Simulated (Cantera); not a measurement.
Source: NASA polynomial tables (part measured, part estimated), evaluated in Cantera. Values are per mole of reaction as written; species without (g) are pure solids or liquids, kept so even where they would boil at 1 bar.

Cr + CrN = Cr2N

```
T (K)  ΔH° (kJ)  ΔS° (J/K)  ΔG° (kJ)  log10 K
-----  --------  ---------  --------  -------
300        -8.3        4.0      -9.5     1.65
773         [?]        [?]       [?]      [?]
823        -8.0        3.8     -11.1     0.70
873        -7.7        4.0     -11.3     0.67
923         [?]        [?]       [?]      [?]
973        -7.2        4.6     -11.7     0.63
1023        [?]        [?]       [?]      [?]
```

Question: Fill in the missing entries.

Answer: 
- 773, ΔH° (kJ): -8.1
- 773, ΔS° (J/K): 3.6
- 773, ΔG° (kJ): -10.9
- 773, log10 K: 0.74
- 923, ΔH° (kJ): -7.5
- 923, ΔS° (J/K): 4.3
- 923, ΔG° (kJ): -11.5
- 923, log10 K: 0.65
- 1023, ΔH° (kJ): -7.0
- 1023, ΔS° (J/K): 4.9
- 1023, ΔG° (kJ): -11.9
- 1023, log10 K: 0.61
